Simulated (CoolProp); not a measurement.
The fluid at 300.4 K and 0.54 MPa expands adiabatically to 0.0407 MPa with isentropic efficiency 0.85. The same conditions are run with several fluids, on thermodynamics alone (safety and materials aside).

Values from CoolProp's reference Helmholtz-energy equation of state of each fluid (R134a: Tillner-Roth 1994; CHF3 (R23): Penoncello 2003; dry air: Lemmon 2000; ethane: Bücker 2006). Blends and air are pseudo-pure fits.

**Question.** Rank R134a, CHF3 (R23), dry air, ethane by work (kJ/kg), highest first.

**Answer.** ethane (143), dry air (133), CHF3 (R23) (60.9), R134a (43.7)

```json
[
 {"fluid": "R134a", "final temperature (K)": "232.5", "final density (kg/m³)": "2.20"},
 {"fluid": "CHF3 (R23)", "final temperature (K)": "202.5", "final density (kg/m³)": "1.71"},
 {"fluid": "dry air", "final temperature (K)": "166.5", "final density (kg/m³)": "0.853"},
 {"fluid": "ethane", "final temperature (K)": "204.2", "final density (kg/m³)": "0.728"}
]
```
